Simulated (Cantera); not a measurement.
A closed system holds: 1 mol Cu, 0.8 mol NH3, 1.5 mol CO, equilibrated at 3.70 mbar.

Cantera equilibrium calculation (NASA polynomials, part measured and part estimated; ideal gas, pure solids and liquids). Candidate condensed phases: C, C6H6, C7H8, C8H18, Cu, CuO, Cu(OH)2, Cu2O, H2O; 139 gas species. Kinetics and transport are ignored.

x: gas mole fraction; n: condensed amount in mol.

| T (K) | x CO | x H2 | x N2 | x CO2 | n C(graphite) | n Cu(s) |
|---|---|---|---|---|---|---|
| 1050 | 0.484 | 0.387 | 0.129 | (withheld) | 0.000857 | 1.00 |
| 1075 | 0.484 | 0.387 | 0.129 | (withheld) | 0.000547 | 1.00 |
| 1100 | 0.484 | 0.387 | 0.129 | (withheld) | 0.000352 | 1.00 |
| 1125 | 0.484 | 0.387 | 0.129 | (withheld) | 0.000224 | 1.000 |
| 1150 | 0.484 | 0.387 | 0.129 | (withheld) | 0 | 1.000 |
| 1175 | 0.484 | 0.387 | 0.129 | (withheld) | 0 | 1.000 |
| 1200 | 0.484 | 0.387 | 0.129 | (withheld) | 0 | 1.000 |
| 1225 | 0.484 | 0.387 | 0.129 | (withheld) | 0 | 1.000 |
| 1250 | 0.484 | 0.387 | 0.129 | 1.13e-5 | 0 | 1.000 |
| 1275 | 0.484 | 0.387 | 0.129 | 1.05e-5 | 0 | 1.000 |

### Question
Fill in the missing entries.

### Answer

- 1050, x CO2: 0.000185
- 1075, x CO2: 0.000118
- 1100, x CO2: 7.64e-5
- 1125, x CO2: 5.06e-5
- 1150, x CO2: 3.42e-5
- 1175, x CO2: 2.35e-5
- 1200, x CO2: 1.64e-5
- 1225, x CO2: 1.25e-5
